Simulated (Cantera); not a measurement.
An adiabatic, constant-pressure homogeneous reactor starts with C₂H₄ : O₂ : N₂ = 1 : 6.82 : 25.6 (molar parts), equivalence ratio 0.44, at 1175 K and 9.87 atm.

Computed with Cantera and GRI-Mech 3.0 (53 species, 325 reactions). GRI-Mech 3.0 was tuned for natural gas; its chemistry of ethylene as a main component is partial and can be far from experiment.

Task: Predict: time of steepest temperature rise; temperature at 3.00 s; equilibrium temperature; x(O₂) at 3.00 s; x(NO) at 3.00 s; x(HO₂) at 3.00 s; x(H₂) at 3.00 s; x(NO₂) at 3.00 s.

Result: 
```
Quantity                                                             Value
---------------------------------  ---------------------------------------
time of steepest temperature rise                                  1.79 ms
temperature at 3.00 s                                               2194 K
equilibrium temperature                                             2194 K
x(O₂) at 3.00 s                        0.109 (gas-phase equilibrium 0.109)
x(NO) at 3.00 s                    0.00886 (gas-phase equilibrium 0.00886)
x(HO₂) at 3.00 s                   4.83e-6 (gas-phase equilibrium 4.83e-6)
x(H₂) at 3.00 s                    6.21e-5 (gas-phase equilibrium 6.21e-5)
x(NO₂) at 3.00 s                   2.59e-5 (gas-phase equilibrium 2.59e-5)
```
